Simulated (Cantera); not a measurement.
# Reactions in the system Cl-H-N-Sr

Cantera with NASA thermochemical tables; ideal gases at 1 bar, condensed phases pure. Values are per mole of reaction as written; species without (g) are pure solids or liquids, kept so even where they would boil at 1 bar.

2 N(g) + 3 Sr + 8 HCl(g) = 2 NH4Cl + 3 SrCl2

```csv
T (K),ΔH° (kJ),ΔS° (J/K),ΔG° (kJ),log10 K
300,-3322.5,-1432.1,-2892.9,503.68
350,-3319.7,-1423.6,-2821.5,421.07
400,-3316.0,-1413.7,-2750.5,359.18
450,-3311.3,-1402.7,-2680.1,311.09
500,-3300.2,-1378.6,-2610.9,272.75
550,-3296.7,-1372.0,-2542.1,241.43
600,-3292.6,-1364.9,-2473.7,215.35
650,-3287.9,-1357.3,-2405.6,193.32
700,-3282.5,-1349.4,-2338.0,174.46
750,-3276.5,-1341.0,-2270.7,158.14
```

2 HCl(g) + Sr = 2 H(g) + SrCl2

```
T (K)  ΔH° (kJ)  ΔS° (J/K)  ΔG° (kJ)  log10 K
-----  --------  ---------  --------  -------
300      -208.2      -84.4    -182.9    31.84
350      -206.6      -79.3    -178.8    26.68
400      -204.9      -74.8    -174.9    22.85
450      -203.1      -70.7    -171.3    19.88
500      -201.4      -67.0    -167.9    17.54
550      -199.6      -63.6    -164.6    15.63
600      -197.8      -60.4    -161.5    14.06
650      -195.9      -57.4    -158.6    12.74
700      -194.0      -54.6    -155.8    11.62
750      -192.1      -52.0    -153.1    10.66
```

SrCl2 = Sr + 2 Cl(g)

| T (K) | ΔH° (kJ) | ΔS° (J/K) | ΔG° (kJ) | log10 K |
|---|---|---|---|---|
| 300 | 1071.5 | 270.5 | 990.3 | -172.42 |
| 350 | 1071.2 | 269.7 | 976.8 | -145.78 |
| 400 | 1070.9 | 268.9 | 963.3 | -125.80 |
| 450 | 1070.6 | 268.2 | 949.9 | -110.26 |
| 500 | 1070.2 | 267.4 | 936.5 | -97.83 |
| 550 | 1069.8 | 266.7 | 923.2 | -87.67 |
| 600 | 1069.4 | 266.0 | 909.8 | -79.21 |
| 650 | 1069.0 | 265.3 | 896.6 | -72.05 |
| 700 | 1068.5 | 264.5 | 883.3 | -65.91 |
| 750 | 1067.9 | 263.7 | 870.1 | -60.60 |
